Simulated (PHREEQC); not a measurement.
Part of a PHREEQC output (ion-association model, phreeqc.dat) (species under 1e-09 mol/kgw left out):

```
Initial solution 1.

-----------------------------Solution composition------------------------------

	Elements           Molality       Moles

	Cl                1.202e-02   1.202e-02
	Fe(3)             3.400e-04   3.400e-04

----------------------------Description of solution----------------------------

                                       pH  =   1.999      Charge balance
                                       pe  =   4.000
    Specific Conductance (µS/cm,  20°C)  = 3932
                        Density (g/cm³)  =   0.99844
                               Volume (L)  =   1.00202
                        Activity of water  =   1.000
                 Ionic strength (mol/kgw)  =   1.277e-02
                       Mass of water (kg)  =   1.000e+00
                 Total alkalinity (eq/kg)  =  -1.168e-02
                       Temperature (°C)  =  20.00
                  Electrical balance (eq)  =   6.572e-12
 Percent error, 100*(Cat-|An|)/(Cat+|An|)  =   0.00
                               Iterations  =  13
                                  Total H  = 1.110236e+02
                                  Total O  = 5.550629e+01

----------------------------Distribution of species----------------------------

                                               Log       Log       Log    mole V
   Species          Molality    Activity  Molality  Activity     Gamma  cm³/mol

   H+              1.107e-02   1.003e-02    -1.956    -1.999    -0.043      0.00
   H2O             5.551e+01   9.996e-01     1.744    -0.000     0.000     18.05
Cl            1.202e-02
   Cl-             1.198e-02   1.067e-02    -1.922    -1.972    -0.050     17.98
   FeCl+2          3.991e-05   2.560e-05    -4.399    -4.592    -0.193     (0)
   FeCl2+          1.602e-06   1.434e-06    -5.795    -5.844    -0.048     (0)
   FeCl3           1.525e-09   1.530e-09    -8.817    -8.815     0.001     (0)
Fe(3)         3.400e-04
   Fe+3            2.269e-04   9.334e-05    -3.644    -4.030    -0.386     (0)
   FeOH+2          6.940e-05   4.451e-05    -4.159    -4.352    -0.193     (0)
   FeCl+2          3.991e-05   2.560e-05    -4.399    -4.592    -0.193     (0)
   FeCl2+          1.602e-06   1.434e-06    -5.795    -5.844    -0.048     (0)
   Fe(OH)2+        1.351e-06   1.211e-06    -5.869    -5.917    -0.048     (0)
   Fe2(OH)2+4      4.063e-07   6.580e-08    -6.391    -7.182    -0.791     (0)
   FeCl3           1.525e-09   1.530e-09    -8.817    -8.815     0.001     (0)

------------------------------Saturation indices-------------------------------

  Phase               SI** log IAP   log K(293 K,   1 atm)

  Fe(OH)3(a)       -2.93      1.97    4.89  Fe(OH)3
  Goethite          2.78      1.97   -0.82  FeOOH
  H2(g)           -12.04    -15.13   -3.09  H2
  H2O(g)           -1.63     -0.00    1.63  H2O
  Hematite          7.55      3.93   -3.62  Fe2O3
  O2(g)           -60.92    -63.77   -2.85  O2

**For a gas, SI = log10(fugacity). Fugacity = pressure * phi / 1 atm.
  For ideal gases, phi = 1.
```

**Question.** What share of the Fe does its main species hold, and what mean charge does dissolved Fe carry?

**Answer.** Fe+3 holds 67 % of the Fe; over all its species the charge per Fe is 2.66.

Precipitation was switched off in this run. Saturation is exceeded, for instance for Hematite (slow to form), Goethite (slow to form); the values hold only as long as no solid forms. Rows of some solids may be left out of the saturation table. The pe isn't typed and stays at its default of 4, so the indices of metals, sulfur and redox gases mean little. The printed conductance leaves out ions that have no diffusion coefficient in the database.
